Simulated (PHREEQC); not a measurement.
Consider water at 25 °C with 0.017 mol/kgw HF, 0.00071 mol/kgw (CH3)4NF, 0.00018 mol/kgw H2SiF6 and 0.011 mol/kgw H3PO4. Closed to the air; pH follows from the charge balance.

Computed with PHREEQC (ion-association model, phreeqc.dat).

The ionic strength comes out as 0.00817 mol/kgw. What activity coefficients do HF2-, H2PO4-, SiF6-2, F-, H+ get?

HF2- 0.91, H2PO4- 0.91, SiF6-2 0.69, F- 0.91, H+ 0.92.

No solid was allowed to form. Complexes and solids missing from the database can't appear. (CH3)4N+ isn't in the database: it is added as a free cation with an ion size of 4 Å. SiF6-2 is the database's only silicon fluoride.
